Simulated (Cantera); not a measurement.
What does this Cantera script print?

```python
import numpy as np
import cantera as ct

gas_names = """
    Br Br2 H HBr H2 Si SiBr SiBr2 SiBr3 SiBr4 SiH SiHBr3 SiH2 SiH2Br2 SiH3 SiH3Br SiH4 Si2 Si3
""".split()
cond_names = """
    Br2(cr) Br2(L) Si(cr) Si(L)
""".split()


def load(file, names, dense=False):
    # The tables refer to 1 bar. Condensed volumes are neglected.
    table = {s.name: s for s in ct.Species.list_from_file(file)}
    out = []
    for n in names:
        d = dict(table[n].input_data)
        d["thermo"] = dict(d["thermo"], **{"reference-pressure": 1e5})
        if dense:
            d["equation-of-state"] = {"model": "constant-volume", "density": "1e6 g/cm^3"}
        out.append(ct.Species.from_dict(d))
    return out


gas = ct.Solution(thermo="ideal-gas", species=load("nasa_gas.yaml", gas_names))
cond = {s.name: ct.Solution(thermo="fixed-stoichiometry", species=[s], name=s.name)
        for s in load("nasa_condensed.yaml", cond_names, dense=True)}
atoms = {
    'Si': {'Si': 1},
    'HBr': {'H': 1, 'Br': 1},
}
top_T = {}  # K; cautious upper limits of use, not melting points


def equilibrate(T, P, feed):
    n = {}
    for name, mol in feed.items():
        for a, k in atoms[name].items():
            n[a] = n.get(a, 0.0) + k * mol
    gas.TPX = T, P, n
    mass = sum(n.values()) * gas.mean_molecular_weight
    gas.equilibrate("TP")
    valid = [c for c in cond.values() if c.min_temp <= T <= top_T.get(c.name, c.max_temp)]
    mix = ct.Mixture([(gas, mass / gas.mean_molecular_weight)] + [(c, 0.0) for c in valid])
    mix.T, mix.P = T, P
    mix.equilibrate("TP", solver="vcs", rtol=1e-11, max_steps=5000)
    return mix


results = []
feed = {'Si': 1, 'HBr': 5.5}  # mol
T = 1375  # K
P = 10000  # Pa
mix = equilibrate(T, P, feed)
results.append((T, P, feed, dict(zip(mix.species_names, mix.species_moles))))
x = sorted(zip(gas.X, gas.species_names), reverse=True)
print(f"T = {T:g} K  P = {P:g} Pa  gas = {mix.phase_moles(0):.4g} mol")
print("   x: " + "  ".join(f"{s} {v:.3e}" for v, s in x if v > 0.0001))
print("   condensed (mol): " + ("  ".join(f"{mix.phase(i).name} {mix.phase_moles(i):.4g}"
      for i in range(1, mix.n_phases) if mix.phase_moles(i) > 1e-12) or "none"))
```

Output:

```
T = 1375 K  P = 10000 Pa  gas = 4.816 mol
   x: HBr 4.442e-01  H2 3.468e-01  SiBr4 1.307e-01  SiBr2 5.714e-02  SiBr3 1.574e-02  SiHBr3 4.011e-03  Br 1.376e-03
   condensed (mol): none
```

Method: chemical equilibrium by Gibbs-energy minimisation in Cantera with the NASA 1993 tables (ideal gas, pure condensed phases). The tables' values for SiBr3 are old estimates; treat these amounts as uncertain.
